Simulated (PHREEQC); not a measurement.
A solution holds 160 mmol/kgw SrCl2 and 0.28 mmol/kgw MgSO4, at 25 °C. Closed to the air; pH follows from the charge balance.

Equilibrium calculation in PHREEQC: ion-association model, wateq4f.dat.

Question: The ionic strength comes out as 0.480 mol/kgw. What activity coefficients do Mg+2, Sr+2, Cl-, SO4-2 get?

Answer: Mg+2 0.29, Sr+2 0.26, Cl- 0.65, SO4-2 0.21.

This is a speciation only: nothing precipitates in the calculation. Examples of supersaturated solids here: Celestite. Others may be too. Species that the database lacks are ignored.
